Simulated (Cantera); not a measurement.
Predominance diagram of Mg at 352 °C against the partial pressures of O2 and CO2 (log10, bar). Source: NASA polynomial tables (part measured, part estimated), evaluated in Cantera. Candidates: Mg(s), MgCO3(s), MgO(s). Only these pure phases compete in this equilibrium. 

```
log p(CO2) \ log p(O2)
        columns: -41, -39.2, -37.4, -35.7, -33.9, -32.1, -30.3, -28.5, -26.7, -25, -23.2, -21.4, -19.6, -17.8, -16, -14.3, -12.5, -10.7, -8.9, -7.1, -5.3, -3.6, -1.8, 0
      1  A A A A A A B B B B B B B B B B B B B B B B B B
   -3.2  A A A C C C C C C C C C C C C C C C C C C C C C
   -7.5  A C C C C C C C C C C C C C C C C C C C C C C C
  -11.8  C C C C C C C C C C C C C C C C C C C C C C C C
    -16  C C C C C C C C C C C C C C C C C C C C C C C C
  -20.2  C C C C C C C C C C C C C C C C C C C C C C C C
  -24.5  C C C C C C C C C C C C C C C C C C C C C C C C
  -28.8  C C C C C C C C C C C C C C C C C C C C C C C C
    -33  C C C C C C C C C C C C C C C C C C C C C C C C
```

A: out of reach (another gas would pass 10 bar, or a non-metal would condense); B: MgCO3(s); C: MgO(s).
